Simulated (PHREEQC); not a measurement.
BaCl2 is added in steps, without added water, to 1 kg of water holding 0.025 mol HNO3 and 7.1e-05 mol CuSO4, at 35 °C. Oxygen is held at 0.21 atm. CO2 from the air is kept out. The run lets Barite, Cu(OH)2, Brochantite, Antlerite, Atacamite, Cu2(OH)3NO3, Chalcanthite precipitate or redissolve, and no other solid.

Base run: PHREEQC, ion-association model, wateq4f.dat. Each further column changes one thing. The table gives CuCl+ (mol/kgw).

```tsv
BaCl2 added (mol)	base	0.00042 mol/kgw HCl added	0.0047 mol/kgw NaCl added	no solid may form
0	0	7.17e-8	7.67e-7	0
0.003125	9.86e-7	1.05e-6	1.66e-6	9.83e-7
0.005469	1.63e-6	1.69e-6	…	1.63e-6
0.008594	2.41e-6	…	2.97e-6	2.40e-6
0.01094	2.94e-6	2.99e-6	3.47e-6	2.93e-6
0.01406	3.59e-6	3.64e-6	4.08e-6	3.59e-6
0.01641	4.05e-6	4.09e-6	4.52e-6	4.04e-6
0.01953	4.62e-6	…	5.06e-6	4.62e-6
0.02187	5.03e-6	5.06e-6	…	5.02e-6
0.025	5.54e-6	5.57e-6	5.94e-6	5.53e-6
```

Q: Some entries are withheld; supply them.

A: 
- 0.005469, 0.0047 mol/kgw NaCl added: 2.25e-6
- 0.008594, 0.00042 mol/kgw HCl added: 2.46e-6
- 0.01953, 0.00042 mol/kgw HCl added: 4.66e-6
- 0.02187, 0.0047 mol/kgw NaCl added: 5.45e-6

 In at least one series the solution becomes supersaturated in solids that the run did not let form, among them Barite. Solids allowed in the column '0.0047 mol/kgw NaCl added': Barite, Cu(OH)2, Brochantite, Antlerite, Atacamite, Cu2(OH)3NO3, Halite, Mirabilite, Chalcanthite.
